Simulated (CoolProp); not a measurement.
A single-stage vapour-compression cycle with R1234yf: evaporating at 246.15 K (dew point), condensing at 266.15 K (bubble point), superheat 10 K, subcooling 5 K, compressor efficiency 0.65, no pressure losses. Each further row changes one setting.

Model: reference Helmholtz-energy equation of state, Lemmon 2022, in CoolProp.

| case | cooling COP | pressure ratio | discharge temperature (K) | refrigerating effect (kJ/kg) | volumetric capacity (kJ/m³) |
|---|---|---|---|---|---|
| as stated | 7.64 | 2.19 | 284.9 | 169 | 1070 |
| evaporating temperature 251.15 K | 10.6 | 1.78 | 282.4 | 173 | 1330 |
| condensing temperature 261.15 K | 10.4 | 1.83 | 278.2 | 175 | 1110 |
| subcooling 10 K | 7.93 | 2.19 | 284.9 | 175 | 1110 |
| superheat 20 K | 7.67 | 2.19 | 295.2 | 178 | 1070 |
| compressor efficiency 0.55 | 6.47 | 2.19 | 289.3 | 169 | 1070 |
